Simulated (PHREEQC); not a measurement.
Part of a PHREEQC output (ion-association model, phreeqc.dat) (species under 1e-09 mol/kgw left out):

```
Initial solution 1.

-----------------------------Solution composition------------------------------

	Elements           Molality       Moles

	Cl                2.900e-03   2.900e-03
	Cu(2)             1.800e-01   1.800e-01
	K                 2.900e-03   2.900e-03
	N(5)              3.600e-01   3.600e-01

----------------------------Description of solution----------------------------

                                       pH  =   4.109      Charge balance
                                       pe  =   4.000
    Specific Conductance (µS/cm,  25°C)  = 28116
                        Density (g/cm³)  =   1.02440
                               Volume (L)  =   1.00935
                        Activity of water  =   0.991
                 Ionic strength (mol/kgw)  =   5.422e-01
                       Mass of water (kg)  =   1.000e+00
                 Total alkalinity (eq/kg)  =   1.612e-13
                       Temperature (°C)  =  25.00
                  Electrical balance (eq)  =   1.795e-11
 Percent error, 100*(Cat-|An|)/(Cat+|An|)  =   0.00
                               Iterations  =   8
                                  Total H  = 1.110126e+02
                                  Total O  = 5.658632e+01

----------------------------Distribution of species----------------------------

                                               Log       Log       Log    mole V
   Species          Molality    Activity  Molality  Activity     Gamma  cm³/mol

   H+              1.020e-04   7.773e-05    -3.991    -4.109    -0.118      0.00
   H2O             5.551e+01   9.907e-01     1.744    -0.004     0.000     18.07
Cl            2.900e-03
   Cl-             2.594e-03   1.672e-03    -2.586    -2.777    -0.191     18.72
   CuCl+           3.059e-04   1.971e-04    -3.514    -3.705    -0.191      1.69
   CuCl2           1.562e-07   1.769e-07    -6.806    -6.752     0.054     31.02
Cu(2)         1.800e-01
   Cu+2            1.796e-01   4.380e-02    -0.746    -1.359    -0.613    -25.41
   CuCl+           3.059e-04   1.971e-04    -3.514    -3.705    -0.191      1.69
   Cu2(OH)2+2      4.656e-05   1.364e-05    -4.332    -4.865    -0.533     (0)
   CuOH+           8.664e-06   5.582e-06    -5.062    -5.253    -0.191     (0)
   CuCl2           1.562e-07   1.769e-07    -6.806    -6.752     0.054     31.02
   Cu(OH)2         1.312e-07   1.487e-07    -6.882    -6.828     0.054     (0)
K             2.900e-03
   K+              2.900e-03   1.850e-03    -2.538    -2.733    -0.195      9.59
N(5)          3.600e-01
   NO3-            3.600e-01   2.181e-01    -0.444    -0.661    -0.218     30.20

------------------------------Saturation indices-------------------------------

  Phase               SI** log IAP   log K(298 K,   1 atm)

  H2(g)           -16.27    -19.37   -3.10  H2
  H2O(g)           -1.51     -0.00    1.50  H2O
  O2(g)           -50.76    -53.65   -2.89  O2
  Sylvite          -6.41     -5.51    0.90  KCl

**For a gas, SI = log10(fugacity). Fugacity = pressure * phi / 1 atm.
  For ideal gases, phi = 1.
```

Q: What share of the Cl does its main species hold, and what mean charge does dissolved Cl carry?

A: Cl- holds 89 % of the Cl; over all its species the charge per Cl is -0.79.

Precipitation was switched off in this run. Rows of some solids may be left out of the saturation table. The pe isn't typed and stays at its default of 4, so the indices of metals, sulfur and redox gases mean little.
